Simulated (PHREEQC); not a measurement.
Model water analysis in mmol/kgw, 65 °C, pH 5.63, pe -1:

| constituent | mmol/kgw |
|---|---|
| Na | 0.0379 |
| K | 2.26e-06 |
| Ca | 0.0665 |
| Mg | 0.000232 |
| Cl | 0.0218 |
| S(6) | 0.0316 |
| Alkalinity (meq/kgw) | 0.0867 |
| Ba | 3.78e-05 |
| Si | 0.000309 |
| B | 5.24e-05 |
| Br | 0.00283 |
| Zn | 1.97e-05 |
| Mn(2) | 0.00271 |

Valence states are taken as typed.

All values are PHREEQC results (ion-association model, wateq4f.dat), not measurements.

```
quantity                       before     after
---------------------------  --------  --------
CO2 (mol/kgw)                0.000405  0.000398
HCO3- (mol/kgw)               8.89e-5   8.90e-5
CaSO4 (mol/kgw)               4.82e-7   4.17e-7
CaHCO3+ (mol/kgw)             9.36e-8   8.49e-8
MnSO4 (mol/kgw)               2.45e-8   1.81e-8
MnHCO3+ (mol/kgw)             1.95e-8   1.96e-8
SI of Barite (BaSO4)            -2.43     -2.28
SI of Rhodochrosite (MnCO3)     -2.92     -3.04
```

### Question
Which change was made?
A) temperature from 65 to 45 °C at the same typed pH
B) pH from 5.63 to 6.63 at the same alkalinity
C) all concentrations times 3 at the same typed pH

### Answer
A, temperature from 65 to 45 °C at the same typed pH

Precipitation was switched off in this run. Away from 25 °C the constants follow the database's enthalpies or fits; those with neither stay at their 25 °C values.
